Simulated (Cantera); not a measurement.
Charge: 1 mol SiC, 0.13 mol N₂O, 520 mol H₂, a varied amount of H₂O, equilibrated at 75.0 Torr.

These are equilibrium values from Cantera (NASA tables, ideal gas, pure condensed phases), not measurements of a reactor. Candidate condensed phases: C, C₆H₆, C₇H₈, C₈H₁₈, H₂O, Si, SiC, SiO₂, Si₂N₂O, Si₃N₄; 151 gas species. Mutual solubility and eutectic melting of coexisting phases are not modelled. The tables hold silica as quartz up to 1696 K and as liquid above; real silica turns to tridymite and cristobalite and melts near 1996 K. Rates play no part.

Q: What condenses at these points (T in °C, n(H₂O) in mol): (1900, 1); (900, 0.85); (1500, 0.39); (1800, 0.73); (2000, 0.54); (1200, 1); (2000, 0.54)?

A: 
```tsv
T (°C)	n(H₂O) in mol	condensed phases	Si condensed (%)
1900	1	gas only	0.0
900	0.85	SiC + SiO₂ + Si₂N₂O	100.0
1500	0.39	SiC	73.2
1800	0.73	SiC	35.9
2000	0.54	gas only	0.0
1200	1	SiC + Si₂N₂O	61.6
2000	0.54	gas only	0.0
```
